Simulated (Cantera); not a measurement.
An adiabatic, constant-volume homogeneous reactor starts with CH₄ : O₂ : N₂ = 1 : 4.44 : 16.7 (molar parts), at 1425 K and 1.09 atm. Integrator tolerance rtol = 1e-08.

Detailed kinetics in Cantera: GRI-Mech 3.0 (53 species, 325 reactions).

```
quantity                                                            before                                    after
---------------------------------  ---------------------------------------  ---------------------------------------
time of steepest temperature rise                                  1.68 ms                                  2.42 ms
temperature at 0.100 s                                              2474 K                                   2916 K
equilibrium temperature                                             2474 K                                   2916 K
x(CH₄) at 0.100 s                    <1e-12 (gas-phase equilibrium <1e-12)    <1e-12 (gas-phase equilibrium <1e-12)
x(O₂) at 0.100 s                       0.101 (gas-phase equilibrium 0.101)    0.0121 (gas-phase equilibrium 0.0121)
x(H₂O₂) at 0.100 s                 2.47e-7 (gas-phase equilibrium 2.47e-7)  3.92e-7 (gas-phase equilibrium 3.92e-7)
x(CH₂CO) at 0.100 s                  <1e-12 (gas-phase equilibrium <1e-12)    <1e-12 (gas-phase equilibrium <1e-12)
x(NO) at 0.100 s                     0.0148 (gas-phase equilibrium 0.0148)  0.00947 (gas-phase equilibrium 0.00947)
```

Question: Which change was made?
A) O2 4.44 to 2.5 parts
B) pressure from 1.09 atm to 0.326 atm
C) CH4 1 to 2.5 parts
D) pressure from 1.09 atm to 0.543 atm

Answer: C, CH4 1 to 2.5 parts
